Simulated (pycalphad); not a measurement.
Source of the numbers: pycalphad with the COST 507 light-alloy database (1999); pressure 1 atm. These are 1990s assessments: newer ones move some temperatures and phases. Phase fractions are per mole of atoms. Diffusion is slow at the low end, where real alloys seldom reach equilibrium.

Q: Give the equilibrium state of Hf-2.425B (wt.%) at 852 °C.

A: 
```
T = 1125.00 K, P = 101325 Pa, N = 1 mol of atoms
G = -97867 J/mol, H = -24555 J/mol, S = 65.17 J/(mol K)  (SER reference)
chemical potentials (J/mol): Hf -67147, B -172712
phase             fraction      x(Hf)       x(B)
BM                  0.5816     0.5000     0.5000
HCP_A3              0.4184     0.9995   0.000497
```

Q: Give the equilibrium state of Hf-2.425B (wt.%) at 2277 °C.

A: 
```
T = 2550.00 K, P = 101325 Pa, N = 1 mol of atoms
G = -219020 J/mol, H = 70532 J/mol, S = 113.55 J/(mol K)  (SER reference)
chemical potentials (J/mol): Hf -219308, B -218318
phase             fraction      x(Hf)       x(B)
LIQUID              0.9283     0.7380     0.2620
B2M                 0.0717     0.3333     0.6667
```

Database names, with the compositions (at.%) that they take in these runs: B2M: B 67 Hf 33; BM: Hf 50 B 50. HCP_A3 is hcp.
